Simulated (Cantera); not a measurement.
A Cantera script and what it prints.

```python
import numpy as np
import cantera as ct

gas_names = [...]  # 136 gases of nasa_gas.yaml made of C, H, N, O
cond_names = """
    C(gr) C6H6(L) C7H8(L) C8H18(L),n-octa H2O(s) H2O(L)
""".split()


# ... load() reads the species with a 1 bar reference pressure and builds the phases ...
atoms = {
    'C2H5OH': {'C': 2, 'H': 6, 'O': 1},
    'H2O': {'H': 2, 'O': 1},
    'N2': {'N': 2},
    'H2': {'H': 2},
}
top_T = {'C(gr)': 4500}  # K; cautious upper limits of use, not melting points


# ... equilibrate(T, P, feed) seeds the gas with the atoms and calls Mixture.equilibrate('TP', solver="vcs", rtol=1e-11, max_steps=5000) ...
results = []
feed = {'C2H5OH': 1, 'H2O': 0.21, 'N2': 0.33, 'H2': 0.7}  # mol
P = 10000  # Pa
for T in [1000, 1100, 1200, 1300, 1400, 1500, 1600, 1700, 1800]:
    mix = equilibrate(T, P, feed)
    results.append((T, P, feed, dict(zip(mix.species_names, mix.species_moles))))
    x = sorted(zip(gas.X, gas.species_names), reverse=True)
    print(f"T = {T:g} K  P = {P:g} Pa  gas = {mix.phase_moles(0):.4g} mol")
    print("   x: " + "  ".join(f"{s} {v:.3e}" for v, s in x if v > 0.0001))
    print("   condensed (mol): " + ("  ".join(f"{mix.phase(i).name} {mix.phase_moles(i):.4g}"
          for i in range(1, mix.n_phases) if mix.phase_moles(i) > 1e-12) or "none"))
```

Result:

```
T = 1000 K  P = 10000 Pa  gas = 5.378 mol
   x: H2 7.114e-01  CO 2.138e-01  N2 6.136e-02  H2O 6.011e-03  CH4 4.832e-03  CO2 2.593e-03
   condensed (mol): C(gr) 0.8103
T = 1100 K  P = 10000 Pa  gas = 5.43 mol
   x: H2 7.150e-01  CO 2.206e-01  N2 6.077e-02  CH4 1.835e-03  H2O 1.411e-03  CO2 4.294e-04
   condensed (mol): C(gr) 0.79
T = 1200 K  P = 10000 Pa  gas = 5.443 mol
   x: H2 7.163e-01  CO 2.217e-01  N2 6.062e-02  CH4 8.106e-04  H2O 4.121e-04
   condensed (mol): C(gr) 0.7883
T = 1300 K  P = 10000 Pa  gas = 5.447 mol
   x: H2 7.169e-01  CO 2.220e-01  N2 6.056e-02  CH4 4.041e-04  H2O 1.451e-04
   condensed (mol): C(gr) 0.7885
T = 1400 K  P = 10000 Pa  gas = 5.448 mol
   x: H2 7.171e-01  CO 2.220e-01  N2 6.051e-02  CH4 2.221e-04  HCN 1.034e-04
   condensed (mol): C(gr) 0.7886
T = 1500 K  P = 10000 Pa  gas = 5.449 mol
   x: H2 7.171e-01  CO 2.220e-01  N2 6.045e-02  HCN 2.201e-04  CH4 1.321e-04
   condensed (mol): C(gr) 0.7882
T = 1600 K  P = 10000 Pa  gas = 5.45 mol
   x: H2 7.170e-01  CO 2.220e-01  N2 6.033e-02  HCN 4.257e-04  H 1.456e-04
   condensed (mol): C(gr) 0.787
T = 1700 K  P = 10000 Pa  gas = 5.451 mol
   x: H2 7.166e-01  CO 2.220e-01  N2 6.015e-02  HCN 7.605e-04  H 3.944e-04
   condensed (mol): C(gr) 0.7849
T = 1800 K  P = 10000 Pa  gas = 5.452 mol
   x: H2 7.158e-01  CO 2.219e-01  N2 5.986e-02  HCN 1.271e-03  H 9.579e-04  C2H2,acetylene 1.255e-04
   condensed (mol): C(gr) 0.7812
```

Cantera equilibrium calculation (NASA polynomials, part measured and part estimated; ideal gas, pure solids and liquids).
